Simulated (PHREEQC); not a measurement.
Make-up at 25 °C: 0.069 mol/kgw NaHS, 0.057 mol/kgw NaCl and 0.0076 mol/kgw NaAsO2. Closed to the air; pH follows from the charge balance.

The numbers come from PHREEQC with the ion-association model, wateq4f.dat.

| quantity | before | after |
|---|---|---|
| pH | 11.71 | 9.57 |
| ionic strength (mol/kgw) | 0.140 | 0.126 |
| HS- (mol/kgw) | 0.0490 | 0.0688 |
| H2S (mol/kgw) | 5.99e-7 | 0.000116 |
| SI of Halite (NaCl) | -3.95 | -3.97 |

Q: What was changed between the two runs?
A) diluted 5-fold with water
B) NaHS from 0.069 to 0.0621 mol/kgw
C) NaAsO2 from 0.0076 to 0.00076 mol/kgw
D) temperature from 25 to 85 °C
E) NaAsO2 left out

A: E, NaAsO2 left out

No solid was allowed to form. With this much S-2 the pH rests on the database's HS-/S-2 constant; if that pK is higher, the solution is more alkaline. The database's pK near 12.9 for HS-/S-2 is now thought far too low, so its S-2 is overstated.
